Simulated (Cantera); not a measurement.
A Cantera script and what it prints.

```python
import numpy as np
import cantera as ct

gas_names = [...]  # 87 gases of nasa_gas.yaml made of C, H, Si
cond_names = """
    C(gr) C6H6(L) C7H8(L) C8H18(L),n-octa Si(cr) Si(L) SiC(b)
""".split()


# ... load() reads the species with a 1 bar reference pressure and builds the phases ...
atoms = {
    'SiH4': {'Si': 1, 'H': 4},
    'C3H8': {'C': 3, 'H': 8},
    'H2': {'H': 2},
}
top_T = {'C(gr)': 4500, 'SiC(b)': 3050}  # K; cautious upper limits of use, not melting points


# ... equilibrate(T, P, feed) seeds the gas with the atoms and calls Mixture.equilibrate('TP', solver="vcs", rtol=1e-11, max_steps=5000) ...
results = []
P = 13332.2  # Pa
for T in [1048, 1098, 1148, 1198, 1248, 1298, 1348, 1398, 1448, 1498]:
    for m in [1.2, 2, 3.2, 5.1, 8.3, 13, 21, 35, 56, 90, 140, 230, 380]:
        feed = {'SiH4': 1, 'C3H8': 0.44, 'H2': m}  # mol
        mix = equilibrate(T, P, feed)
        results.append((T, P, feed, dict(zip(mix.species_names, mix.species_moles))))

for T, P, feed, n in results:
    print(f"{T:7g} {feed['H2']:10.4g}  " + (" + ".join(c for c in cond_names if n.get(c, 0) > 1e-12) or "gas only"))
```

Result:

```
   1048        1.2  C(gr) + SiC(b)
   1048          2  C(gr) + SiC(b)
   1048        3.2  C(gr) + SiC(b)
   1048        5.1  C(gr) + SiC(b)
   1048        8.3  C(gr) + SiC(b)
   1048         13  C(gr) + SiC(b)
   1048         21  C(gr) + SiC(b)
   1048         35  C(gr) + SiC(b)
   1048         56  SiC(b)
   1048         90  SiC(b)
   1048        140  SiC(b)
   1048        230  SiC(b)
   1048        380  SiC(b)
   1098        1.2  C(gr) + SiC(b)
   1098          2  C(gr) + SiC(b)
   1098        3.2  C(gr) + SiC(b)
   1098        5.1  C(gr) + SiC(b)
   1098        8.3  C(gr) + SiC(b)
   1098         13  C(gr) + SiC(b)
   1098         21  C(gr) + SiC(b)
   1098         35  C(gr) + SiC(b)
   1098         56  C(gr) + SiC(b)
   1098         90  SiC(b)
   1098        140  SiC(b)
   1098        230  SiC(b)
   1098        380  SiC(b)
   1148        1.2  C(gr) + SiC(b)
   1148          2  C(gr) + SiC(b)
   1148        3.2  C(gr) + SiC(b)
   1148        5.1  C(gr) + SiC(b)
   1148        8.3  C(gr) + SiC(b)
   1148         13  C(gr) + SiC(b)
   1148         21  C(gr) + SiC(b)
   1148         35  C(gr) + SiC(b)
   1148         56  C(gr) + SiC(b)
   1148         90  C(gr) + SiC(b)
   1148        140  SiC(b)
   1148        230  SiC(b)
   1148        380  SiC(b)
   1198        1.2  C(gr) + SiC(b)
   1198          2  C(gr) + SiC(b)
   1198        3.2  C(gr) + SiC(b)
   1198        5.1  C(gr) + SiC(b)
   1198        8.3  C(gr) + SiC(b)
   1198         13  C(gr) + SiC(b)
   1198         21  C(gr) + SiC(b)
   1198         35  C(gr) + SiC(b)
   1198         56  C(gr) + SiC(b)
   1198         90  C(gr) + SiC(b)
   1198        140  C(gr) + SiC(b)
   1198        230  SiC(b)
   1198        380  SiC(b)
   1248        1.2  C(gr) + SiC(b)
   1248          2  C(gr) + SiC(b)
   1248        3.2  C(gr) + SiC(b)
   1248        5.1  C(gr) + SiC(b)
   1248        8.3  C(gr) + SiC(b)
   1248         13  C(gr) + SiC(b)
   1248         21  C(gr) + SiC(b)
   1248         35  C(gr) + SiC(b)
   1248         56  C(gr) + SiC(b)
   1248         90  C(gr) + SiC(b)
   1248        140  C(gr) + SiC(b)
   1248        230  SiC(b)
   1248        380  SiC(b)
   1298        1.2  C(gr) + SiC(b)
   1298          2  C(gr) + SiC(b)
   1298        3.2  C(gr) + SiC(b)
   1298        5.1  C(gr) + SiC(b)
   1298        8.3  C(gr) + SiC(b)
   1298         13  C(gr) + SiC(b)
   1298         21  C(gr) + SiC(b)
   1298         35  C(gr) + SiC(b)
   1298         56  C(gr) + SiC(b)
   1298         90  C(gr) + SiC(b)
   1298        140  C(gr) + SiC(b)
   1298        230  C(gr) + SiC(b)
   1298        380  SiC(b)
   1348        1.2  C(gr) + SiC(b)
   1348          2  C(gr) + SiC(b)
   1348        3.2  C(gr) + SiC(b)
   1348        5.1  C(gr) + SiC(b)
   1348        8.3  C(gr) + SiC(b)
   1348         13  C(gr) + SiC(b)
   1348         21  C(gr) + SiC(b)
   1348         35  C(gr) + SiC(b)
   1348         56  C(gr) + SiC(b)
   1348         90  C(gr) + SiC(b)
   1348        140  C(gr) + SiC(b)
   1348        230  C(gr) + SiC(b)
   1348        380  C(gr) + SiC(b)
   1398        1.2  C(gr) + SiC(b)
   1398          2  C(gr) + SiC(b)
   1398        3.2  C(gr) + SiC(b)
   1398        5.1  C(gr) + SiC(b)
   1398        8.3  C(gr) + SiC(b)
   1398         13  C(gr) + SiC(b)
   1398         21  C(gr) + SiC(b)
   1398         35  C(gr) + SiC(b)
   1398         56  C(gr) + SiC(b)
   1398         90  C(gr) + SiC(b)
   1398        140  C(gr) + SiC(b)
   1398        230  C(gr) + SiC(b)
   1398        380  C(gr) + SiC(b)
   1448        1.2  C(gr) + SiC(b)
   1448          2  C(gr) + SiC(b)
   1448        3.2  C(gr) + SiC(b)
   1448        5.1  C(gr) + SiC(b)
   1448        8.3  C(gr) + SiC(b)
   1448         13  C(gr) + SiC(b)
   1448         21  C(gr) + SiC(b)
   1448         35  C(gr) + SiC(b)
   1448         56  C(gr) + SiC(b)
   1448         90  C(gr) + SiC(b)
   1448        140  C(gr) + SiC(b)
   1448        230  C(gr) + SiC(b)
   1448        380  C(gr) + SiC(b)
   1498        1.2  C(gr) + SiC(b)
   1498          2  C(gr) + SiC(b)
   1498        3.2  C(gr) + SiC(b)
   1498        5.1  C(gr) + SiC(b)
   1498        8.3  C(gr) + SiC(b)
   1498         13  C(gr) + SiC(b)
   1498         21  C(gr) + SiC(b)
   1498         35  C(gr) + SiC(b)
   1498         56  C(gr) + SiC(b)
   1498         90  C(gr) + SiC(b)
   1498        140  C(gr) + SiC(b)
   1498        230  C(gr) + SiC(b)
   1498        380  C(gr) + SiC(b)
```

Method: chemical equilibrium by Gibbs-energy minimisation in Cantera with the NASA 1993 tables (ideal gas, pure condensed phases).
